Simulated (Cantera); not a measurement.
An isothermal, constant-pressure homogeneous reactor starts with CH4 : CO2 : H2 : N2 = 1 : 0.54 : 0.11 : 0.033 (molar parts), at 1875 K and 750 Torr.

Cantera simulation using GRI-Mech 3.0 (53 species, 325 reactions); the numbers are that mechanism's predictions, not measurements. GRI-Mech 3.0 stops at C3 and has no aromatics, soot or wall deposition, so with more carbon than oxygen in the feed, carbon stays in small species such as C2H2 where larger ones or solid carbon would form.

Predict: x(CH4) at 200 s; x(CO2) at 200 s; x(H2) at 200 s; x(CO) at 200 s.


| Quantity | Result |
|---|---|
| x(CH4) at 200 s | 0.00392 (gas-phase equilibrium 0.00376) |
| x(CO2) at 200 s | 2.81e-7 (gas-phase equilibrium 2.92e-7) |
| x(H2) at 200 s | 0.579 (gas-phase equilibrium 0.579) |
| x(CO) at 200 s | 0.337 (gas-phase equilibrium 0.336) |
